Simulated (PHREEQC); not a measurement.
Consider water at 25 °C with 3.2 mol LiCl, 0.21 mol K2SO4 and 0.053 mol KBr per kg of water. Closed to the air; pH follows from the charge balance.

Model: Pitzer model, pitzer.dat, run in PHREEQC.

Q: Give the saturation index SI = log(IAP/K) of Sylvite (KCl), Arcanite (K2SO4), before anything precipitates. Which could form?

A: Sylvite -0.90; Arcanite -1.20. All of them are undersaturated.

A positive SI says that a solid can form, not how fast.
